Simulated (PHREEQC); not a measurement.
PHREEQC input (ion-association model, phreeqc.dat):

```
SOLUTION 1
  temp 70
  units mol/kgw
  pH 7 charge
  N(5) 0.11
  P 0.2
  K 0.2
  C(4) 1 CO2(g) -3.5
END
```

Output (species under 1e-08 mol/kgw left out):

```
Initial solution 1.

-----------------------------Solution composition------------------------------

	Elements           Molality       Moles

	C(4)              4.297e-06   4.297e-06  Equilibrium with CO2(g)
	K                 2.000e-01   2.000e-01
	N(5)              1.100e-01   1.100e-01
	P                 2.000e-01   2.000e-01

----------------------------Description of solution----------------------------

                                       pH  =   2.194      Charge balance
                                       pe  =   4.000
    Specific Conductance (µS/cm,  70°C)  = 48453
                        Density (g/cm³)  =   0.99767
                               Volume (L)  =   1.03656
                        Activity of water  =   0.991
                 Ionic strength (mol/kgw)  =   2.082e-01
                       Mass of water (kg)  =   1.000e+00
                 Total alkalinity (eq/kg)  =  -1.100e-01
                       Total CO2 (mol/kg)  =   4.297e-06
                       Temperature (°C)  =  70.00
                  Electrical balance (eq)  =   4.281e-17
 Percent error, 100*(Cat-|An|)/(Cat+|An|)  =   0.00
                               Iterations  =  16
                                  Total H  = 1.115224e+02
                                  Total O  = 5.663623e+01

----------------------------Distribution of species----------------------------

                                               Log       Log       Log    mole V
   Species          Molality    Activity  Molality  Activity     Gamma  cm³/mol

   H+              8.175e-03   6.391e-03    -2.088    -2.194    -0.107      0.00
   H2O             5.551e+01   9.912e-01     1.744    -0.004     0.000     18.43
C(4)          4.297e-06
   CO2             4.296e-06   4.507e-06    -5.367    -5.346     0.021     36.77
K             2.000e-01
   K+              2.000e-01   1.376e-01    -0.699    -0.862    -0.163     10.28
   KHPO4-          3.185e-07   2.311e-07    -6.497    -6.636    -0.139     36.73
N(5)          1.100e-01
   NO3-            1.100e-01   7.362e-02    -0.959    -1.133    -0.174     32.40
P             2.000e-01
   H3PO4           1.018e-01   1.068e-01    -0.992    -0.971     0.021     48.89
   H2PO4-          9.817e-02   7.124e-02    -1.008    -1.147    -0.139     32.78
   HPO4-2          3.249e-06   8.617e-07    -5.488    -6.065    -0.576      6.24
   KHPO4-          3.185e-07   2.311e-07    -6.497    -6.636    -0.139     36.73

------------------------------Saturation indices-------------------------------

  Phase               SI** log IAP   log K(343 K,   1 atm)

  CO2(g)           -3.50     -5.35   -1.85  CO2	 Pressure   0.0 atm, phi 1.000
  H2(g)           -12.57    -15.71   -3.14  H2
  H2O(g)           -0.52     -0.00    0.51  H2O
  O2(g)           -45.26    -48.35   -3.09  O2

**For a gas, SI = log10(fugacity). Fugacity = pressure * phi / 1 atm.
  For ideal gases, phi = 1.
```

Precipitation was switched off in this run. Complexes and solids missing from the database can't appear. Away from 25 °C the constants follow the database's enthalpies or fits; those with neither stay at their 25 °C values. Rows of some solids may be left out of the saturation table. The pe isn't typed and stays at its default of 4, so the indices of metals, sulfur and redox gases mean little. Solids whose constants lack an enthalpy keep their 25 °C log K in the table.
